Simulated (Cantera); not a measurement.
A Cantera script and what it prints.

```python
import numpy as np
import cantera as ct

gas_names = """
    H HNO HNO2 HNO3 HO2 H2 H2O H2O2 N NH NH2 NH3 NH2OH NO NO2 NO3 N2 N2H2 N2H4 N2O O OH O2 O3 Si SiH
    SiH2 SiH3 SiH4 SiN SiO SiO2 Si2 Si2N Si3
""".split()
cond_names = """
    H2O(s) H2O(L) Si(cr) Si(L) SiO2(Lqz) SiO2(hqz) SiO2(L) Si2N2O(s) Si3N4(a)
""".split()


# ... load() reads the species with a 1 bar reference pressure and builds the phases ...
atoms = {
    'Si3N4': {'Si': 3, 'N': 4},
    'H2O': {'H': 2, 'O': 1},
    'N2': {'N': 2},
    'N2O': {'N': 2, 'O': 1},
}
top_T = {'Si2N2O(s)': 2100, 'Si3N4(a)': 2400}  # K; cautious upper limits of use, not melting points


# ... equilibrate(T, P, feed) seeds the gas with the atoms and calls Mixture.equilibrate('TP', solver="vcs", rtol=1e-11, max_steps=5000) ...
results = []
P = 13332.2  # Pa
for T in [1323, 1373, 1423, 1473, 1523, 1573, 1623, 1673, 1723, 1773, 1823, 1873, 1923]:
    for m in [52, 83, 130, 210, 330, 520, 820]:
        feed = {'Si3N4': 1, 'H2O': 2.3, 'N2': m, 'N2O': 0.43}  # mol
        mix = equilibrate(T, P, feed)
        results.append((T, P, feed, dict(zip(mix.species_names, mix.species_moles))))

for T, P, feed, n in results:
    print(f"{T:7g} {feed['N2']:10.4g}  " + (" + ".join(c for c in cond_names if n.get(c, 0) > 1e-12) or "gas only"))
```

Output:

```
   1323         52  SiO2(hqz) + Si2N2O(s)
   1323         83  SiO2(hqz) + Si2N2O(s)
   1323        130  SiO2(hqz) + Si2N2O(s)
   1323        210  SiO2(hqz) + Si2N2O(s)
   1323        330  SiO2(hqz) + Si2N2O(s)
   1323        520  SiO2(hqz) + Si2N2O(s)
   1323        820  SiO2(hqz) + Si2N2O(s)
   1373         52  SiO2(hqz) + Si2N2O(s)
   1373         83  SiO2(hqz) + Si2N2O(s)
   1373        130  SiO2(hqz) + Si2N2O(s)
   1373        210  SiO2(hqz) + Si2N2O(s)
   1373        330  SiO2(hqz) + Si2N2O(s)
   1373        520  SiO2(hqz) + Si2N2O(s)
   1373        820  SiO2(hqz) + Si2N2O(s)
   1423         52  SiO2(hqz) + Si2N2O(s)
   1423         83  SiO2(hqz) + Si2N2O(s)
   1423        130  SiO2(hqz) + Si2N2O(s)
   1423        210  SiO2(hqz) + Si2N2O(s)
   1423        330  SiO2(hqz) + Si2N2O(s)
   1423        520  SiO2(hqz) + Si2N2O(s)
   1423        820  SiO2(hqz) + Si2N2O(s)
   1473         52  SiO2(hqz) + Si2N2O(s)
   1473         83  SiO2(hqz) + Si2N2O(s)
   1473        130  SiO2(hqz) + Si2N2O(s)
   1473        210  SiO2(hqz) + Si2N2O(s)
   1473        330  SiO2(hqz) + Si2N2O(s)
   1473        520  SiO2(hqz) + Si2N2O(s)
   1473        820  SiO2(hqz) + Si2N2O(s)
   1523         52  SiO2(hqz) + Si2N2O(s)
   1523         83  SiO2(hqz) + Si2N2O(s)
   1523        130  SiO2(hqz) + Si2N2O(s)
   1523        210  SiO2(hqz) + Si2N2O(s)
   1523        330  SiO2(hqz) + Si2N2O(s)
   1523        520  SiO2(hqz) + Si2N2O(s)
   1523        820  SiO2(hqz) + Si2N2O(s)
   1573         52  SiO2(hqz) + Si2N2O(s)
   1573         83  SiO2(hqz) + Si2N2O(s)
   1573        130  SiO2(hqz) + Si2N2O(s)
   1573        210  SiO2(hqz) + Si2N2O(s)
   1573        330  SiO2(hqz) + Si2N2O(s)
   1573        520  SiO2(hqz) + Si2N2O(s)
   1573        820  SiO2(hqz) + Si2N2O(s)
   1623         52  SiO2(hqz) + Si2N2O(s)
   1623         83  SiO2(hqz) + Si2N2O(s)
   1623        130  SiO2(hqz) + Si2N2O(s)
   1623        210  SiO2(hqz) + Si2N2O(s)
   1623        330  SiO2(hqz) + Si2N2O(s)
   1623        520  SiO2(hqz) + Si2N2O(s)
   1623        820  SiO2(hqz) + Si2N2O(s)
   1673         52  SiO2(hqz) + Si2N2O(s)
   1673         83  SiO2(hqz) + Si2N2O(s)
   1673        130  SiO2(hqz) + Si2N2O(s)
   1673        210  SiO2(hqz) + Si2N2O(s)
   1673        330  SiO2(hqz) + Si2N2O(s)
   1673        520  SiO2(hqz) + Si2N2O(s)
   1673        820  SiO2(hqz) + Si2N2O(s)
   1723         52  SiO2(L) + Si2N2O(s)
   1723         83  SiO2(L) + Si2N2O(s)
   1723        130  SiO2(L) + Si2N2O(s)
   1723        210  SiO2(L) + Si2N2O(s)
   1723        330  SiO2(L) + Si2N2O(s)
   1723        520  Si2N2O(s)
   1723        820  Si2N2O(s)
   1773         52  SiO2(L) + Si2N2O(s)
   1773         83  SiO2(L) + Si2N2O(s)
   1773        130  SiO2(L) + Si2N2O(s)
   1773        210  Si2N2O(s)
   1773        330  Si2N2O(s)
   1773        520  Si2N2O(s)
   1773        820  Si2N2O(s)
   1823         52  SiO2(L) + Si2N2O(s)
   1823         83  Si2N2O(s)
   1823        130  Si2N2O(s)
   1823        210  Si2N2O(s)
   1823        330  Si2N2O(s)
   1823        520  Si2N2O(s)
   1823        820  Si2N2O(s)
   1873         52  Si2N2O(s)
   1873         83  Si2N2O(s)
   1873        130  Si2N2O(s)
   1873        210  Si2N2O(s)
   1873        330  Si2N2O(s)
   1873        520  Si2N2O(s)
   1873        820  Si3N4(a)
   1923         52  Si2N2O(s)
   1923         83  Si2N2O(s)
   1923        130  Si2N2O(s)
   1923        210  Si2N2O(s) + Si3N4(a)
   1923        330  Si3N4(a)
   1923        520  Si3N4(a)
   1923        820  Si3N4(a)
```

Cantera equilibrium calculation (NASA polynomials, part measured and part estimated; ideal gas, pure solids and liquids). Mutual solubility and eutectic melting of coexisting phases are not modelled. The tables hold silica as quartz up to 1696 K and as liquid above; real silica turns to tridymite and cristobalite and melts near 1996 K. Gases not in the tables: Si(OH)4.
